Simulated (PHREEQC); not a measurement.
PHREEQC input (ion-association model, wateq4f.dat):

```
SOLUTION 1
  temp 23
  units mmol/kgw
  pH 7 charge
  B 23.7
  F 94.8
  Cu(2) 10
  S(6) 0.066
  Na 0.132
END
```

Output (species under 1e-12 mol/kgw left out):

```
Initial solution 1.

-----------------------------Solution composition------------------------------

	Elements           Molality       Moles

	B                 2.370e-02   2.370e-02
	Cu(2)             1.000e-02   1.000e-02
	F                 9.480e-02   9.480e-02
	Na                1.320e-04   1.320e-04
	S(6)              6.600e-05   6.600e-05

----------------------------Description of solution----------------------------

                                       pH  =   2.472      Charge balance
                                       pe  =   4.000
                        Activity of water  =   0.999
                 Ionic strength (mol/kgw)  =   3.373e-02
                       Mass of water (kg)  =   1.000e+00
                 Total alkalinity (eq/kg)  =  -7.480e-02
                       Temperature (°C)  =  23.00
                  Electrical balance (eq)  =  -6.061e-11
 Percent error, 100*(Cat-|An|)/(Cat+|An|)  =  -0.00
                               Iterations  =   8
                                  Total H  = 1.110280e+02
                                  Total O  = 5.551240e+01

----------------------------Distribution of species----------------------------

                                               Log       Log       Log    mole V
   Species          Molality    Activity  Molality  Activity     Gamma  cm³/mol

   H+              3.878e-03   3.374e-03    -2.411    -2.472    -0.061      0.00
   OH-             3.039e-12   2.545e-12   -11.517   -11.594    -0.077     (0)
   H2O             5.551e+01   9.992e-01     1.744    -0.000     0.000     18.06
B             2.370e-02
   BF4-            2.075e-02   1.721e-02    -1.683    -1.764    -0.081     (0)
   H3BO3           1.335e-03   1.346e-03    -2.874    -2.871     0.003     (0)
   BF3OH-          1.316e-03   1.092e-03    -2.881    -2.962    -0.081     (0)
   BF2(OH)2-       2.998e-04   2.487e-04    -3.523    -3.604    -0.081     (0)
   BF(OH)3-        7.229e-07   5.997e-07    -6.141    -6.222    -0.081     (0)
   H2BO3-          2.667e-10   2.213e-10    -9.574    -9.655    -0.081     (0)
Cu(2)         1.000e-02
   Cu+2            9.853e-03   5.240e-03    -2.006    -2.281    -0.274     (0)
   CuF+            1.268e-04   1.070e-04    -3.897    -3.971    -0.074     (0)
   CuSO4           2.055e-05   2.071e-05    -4.687    -4.684     0.003     (0)
   CuOH+           1.845e-08   1.552e-08    -7.734    -7.809    -0.075     (0)
   Cu2(OH)2+2      1.702e-10   8.630e-11    -9.769   -10.064    -0.295     (0)
   Cu(OH)2         9.530e-12   9.604e-12   -11.021   -11.018     0.003     (0)
F             9.480e-02
   BF4-            2.075e-02   1.721e-02    -1.683    -1.764    -0.081     (0)
   HF              5.537e-03   5.580e-03    -2.257    -2.253     0.003     (0)
   F-              1.365e-03   1.143e-03    -2.865    -2.942    -0.077     (0)
   BF3OH-          1.316e-03   1.092e-03    -2.881    -2.962    -0.081     (0)
   BF2(OH)2-       2.998e-04   2.487e-04    -3.523    -3.604    -0.081     (0)
   CuF+            1.268e-04   1.070e-04    -3.897    -3.971    -0.074     (0)
   H2F2            8.650e-05   8.718e-05    -4.063    -4.060     0.003     (0)
   HF2-            2.877e-05   2.409e-05    -4.541    -4.618    -0.077     (0)
   BF(OH)3-        7.229e-07   5.997e-07    -6.141    -6.222    -0.081     (0)
   NaF             7.283e-08   7.340e-08    -7.138    -7.134     0.003     (0)
Na            1.320e-04
   Na+             1.319e-04   1.116e-04    -3.880    -3.952    -0.073     (0)
   NaF             7.283e-08   7.340e-08    -7.138    -7.134     0.003     (0)
   NaSO4-          1.275e-08   1.084e-08    -7.895    -7.965    -0.070     (0)
S(6)          6.600e-05
   SO4-2           3.813e-05   1.963e-05    -4.419    -4.707    -0.288     (0)
   CuSO4           2.055e-05   2.071e-05    -4.687    -4.684     0.003     (0)
   HSO4-           7.303e-06   6.167e-06    -5.137    -5.210    -0.073     (0)
   NaSO4-          1.275e-08   1.084e-08    -7.895    -7.965    -0.070     (0)

------------------------------Saturation indices-------------------------------

  Phase               SI** log IAP   log K(296 K,   1 atm)

  Antlerite        -9.95     -1.66    8.29  Cu3(OH)4SO4
  Brochantite     -14.34      1.00   15.34  Cu4(OH)6SO4
  Chalcanthite     -4.34     -6.99   -2.65  CuSO4:5H2O
  Cu(OH)2          -6.05      2.66    8.72  Cu(OH)2
  CuF2             -7.61     -8.16   -0.55  CuF2
  CuF2:2H2O        -3.63     -8.17   -4.53  CuF2:2H2O
  CuOCuSO4        -16.03     -4.32   11.71  CuO:CuSO4
  CuSO4           -10.09     -6.99    3.10  CuSO4
  H2(g)           -12.94    -16.09   -3.14  H2
  H2O(g)           -1.56     -0.00    1.56  H2O
  Langite         -15.99      1.00   16.99  Cu4(OH)6SO4:H2O
  Mirabilite      -11.41    -12.62   -1.21  Na2SO4:10H2O
  O2(g)           -57.98    -60.86   -2.88  O2
  Tenorite         -5.03      2.66    7.70  CuO
  Thenardite      -12.44    -12.61   -0.18  Na2SO4

**For a gas, SI = log10(fugacity). Fugacity = pressure * phi / 1 atm.
  For ideal gases, phi = 1.
```

This is a speciation only: nothing precipitates in the calculation. Real BF4- forms and hydrolyses slowly; the run takes it at equilibrium. Rows of some solids may be left out of the saturation table. The pe isn't typed and stays at its default of 4, so the indices of metals, sulfur and redox gases mean little.
